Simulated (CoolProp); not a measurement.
A single-stage vapour-compression cycle with the fluid: evaporating at 253.15 K (dew point), condensing at 304.15 K (bubble point), superheat 5 K, subcooling 8 K, compressor efficiency 0.65, no pressure losses. The same conditions are run with several fluids, on thermodynamics alone (safety and materials aside).

Model: reference Helmholtz-energy equation of state of each fluid (CF3OCH3 (HFE-143m): Akasaka 2012; cis-2-butene: Lemmon 2005; dimethyl ether: Wu 2011; c-C4F8 (RC318): Platzer 1990; sulfur hexafluoride: Guder 2009; 1-butene: Lemmon 2005), in CoolProp. The equations of Platzer and Polt are older, rougher fits.

Task: Rank CF3OCH3 (HFE-143m), cis-2-butene, dimethyl ether, c-C4F8 (RC318), sulfur hexafluoride, 1-butene by cooling COP, highest first.

Result: cis-2-butene (2.85), 1-butene (2.82), dimethyl ether (2.80), CF3OCH3 (HFE-143m) (2.71), c-C4F8 (RC318) (2.54), sulfur hexafluoride (2.15)

```json
[
 {"fluid": "CF3OCH3 (HFE-143m)", "pressure ratio": "5.77", "discharge temperature (K)": "330.6", "refrigerating effect (kJ/kg)": "156", "volumetric capacity (kJ/m³)": "906"},
 {"fluid": "cis-2-butene", "pressure ratio": "6.96", "discharge temperature (K)": "346.3", "refrigerating effect (kJ/kg)": "350", "volumetric capacity (kJ/m³)": "346"},
 {"fluid": "dimethyl ether", "pressure ratio": "5.63", "discharge temperature (K)": "354.2", "refrigerating effect (kJ/kg)": "366", "volumetric capacity (kJ/m³)": "1020"},
 {"fluid": "c-C4F8 (RC318)", "pressure ratio": "6.91", "discharge temperature (K)": "304.9", "refrigerating effect (kJ/kg)": "79.8", "volumetric capacity (kJ/m³)": "416"},
 {"fluid": "sulfur hexafluoride", "pressure ratio": "3.94", "discharge temperature (K)": "318.5", "refrigerating effect (kJ/kg)": "55.2", "volumetric capacity (kJ/m³)": "3010"},
 {"fluid": "1-butene", "pressure ratio": "6.18", "discharge temperature (K)": "337.3", "refrigerating effect (kJ/kg)": "317", "volumetric capacity (kJ/m³)": "489"}
]
```
